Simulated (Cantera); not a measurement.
A closed system holds: 1 mol Pb, 2.3 mol NH3, a varied amount of CO, equilibrated at 10.0 mbar.

Equilibrium computed with Cantera from the NASA thermochemical tables; the gas is ideal and each condensed phase is pure. Candidate condensed phases: C, C6H6, C7H8, C8H18, H2O, Pb, PbO, PbO2, Pb3O4; 139 gas species. Equilibrium is a limit: real reactors are often held back by kinetics, nucleation or transport.

Stable condensed phases, one row left out:

```
T in K \ n(CO) in mol
         0.6 1.2 1.7 2.3 2.8 3.4 3.9
   1748    A   A   A   A   A   A   A
   1673    A   A   A   A   A   A   A
   1598    A   A   A   A   A   A   A
   1523    A   A   A   A   A   A   A
   1448    A   A   A   A   A   A   A
   1373    A   A   A   A   A   A   A
   1298    A   A   A   A   A   A   A
   1223    B   B   B   B   B   B   B
   1148    B   B   B   C   C   C   C
    998    B   C   C   C   C   C   C
```

A: gas only; B: Pb; C: C + Pb.

Q: Give the row for 1073 K.

A: 0.6: Pb; 1.2: C + Pb; 1.7: C + Pb; 2.3: C + Pb; 2.8: C + Pb; 3.4: C + Pb; 3.9: C + Pb.
